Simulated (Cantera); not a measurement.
## Reactions in the system Cl-H-N-Ti

Standard-state values (1 bar) from the NASA 1993 polynomials, evaluated with Cantera. Values are per mole of reaction as written; species without (g) are pure solids or liquids, kept so even where they would boil at 1 bar.

Ti + 4 NH4Cl → 4 NH3(g) + 2 H2(g) + TiCl4(g)

```
T (K)  ΔH° (kJ)  ΔS° (J/K)  ΔG° (kJ)  log10 K
-----  --------  ---------  --------  -------
350       306.7      962.6     -30.2     4.51
400       301.1      947.6     -78.0    10.18
450       294.2      931.4    -124.9    14.50
500       274.9      889.5    -169.8    17.74
550       271.5      883.1    -214.2    20.34
600       267.4      875.9    -258.1    22.47
650       262.4      868.0    -301.7    24.25
700       256.7      859.5    -344.9    25.74
750       250.1      850.4    -387.7    27.00
```
